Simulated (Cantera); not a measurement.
Cantera with NASA thermochemical tables; ideal gases at 1 bar, condensed phases pure. Values are per mole of reaction as written; species without (g) are pure solids or liquids, kept so even where they would boil at 1 bar. VO: taken at fixed stoichiometry.

2 V + O2(g) → 2 VO

| T (K) | ΔH° (kJ) | ΔS° (J/K) | ΔG° (kJ) | log10 K |
|---|---|---|---|---|
| 425 | -861.7 | -179.8 | -785.3 | 96.52 |
| 475 | -860.9 | -177.8 | -776.4 | 85.37 |
| 525 | ? | ? | ? | ? |
| 575 | ? | ? | ? | ? |
| 625 | -857.9 | -172.5 | -750.1 | 62.69 |
| 675 | -856.9 | -170.9 | -741.5 | 57.38 |
| 725 | -855.8 | -169.3 | -733.0 | 52.81 |
| 775 | -854.6 | -167.8 | -724.6 | 48.84 |

Complete the blanks.


- 525, ΔH° (kJ): -859.9
- 525, ΔS° (J/K): -176.0
- 525, ΔG° (kJ): -767.5
- 525, log10 K: 76.36
- 575, ΔH° (kJ): -858.9
- 575, ΔS° (J/K): -174.2
- 575, ΔG° (kJ): -758.8
- 575, log10 K: 68.93
